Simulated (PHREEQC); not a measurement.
## Metal-bearing waste water

Dissolve 0.04 mol NiSO4, 0.2 mol NiCl2, 0.00089 mol NaH2PO4 and 0.0049 mol NaCl per kg of water at 20 °C. Closed to the air; pH follows from the charge balance.

All values are PHREEQC results (ion-association model, wateq4f.dat), not measurements.

Problem. Give the saturation index SI = log(IAP/K) of Ni3(PO4)2 (Ni3(PO4)2), Ni(OH)2 (Ni(OH)2), Mirabilite (Na2SO4:10H2O), Morenosite (NiSO4:7H2O), Halite (NaCl), before anything precipitates. Which could form?

Solution. Ni3(PO4)2 +1.69; Ni(OH)2 -1.74; Mirabilite -5.99; Morenosite -1.46; Halite -4.63. Supersaturated: Ni3(PO4)2. (pH 5.00.)

H3PO4, which wateq4f.dat lacks, is added to it with the constant of phreeqc.dat. The database has no phosphate complexes of Ni.
